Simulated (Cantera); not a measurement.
A closed system holds: 1 mol SiC, 3.2 mol CO₂, 8.5 mol N₂, at 1 atm.

Cantera equilibrium calculation (NASA polynomials, part measured and part estimated; ideal gas, pure solids and liquids). Candidate condensed phases: C, Si, SiC, SiO₂, Si₂N₂O, Si₃N₄; 34 gas species. The tables hold silica as quartz up to 1696 K and as liquid above; real silica turns to tridymite and cristobalite and melts near 1996 K. Kinetics and transport are ignored.

Question: At 1873 K, list the 4 most abundant gas species with their mole fractions, and the condensed phases.

Answer: N₂ 0.669, CO 0.315, CO₂ 0.0158, SiO 4.12e-5. Condensed: SiO₂(condensed).
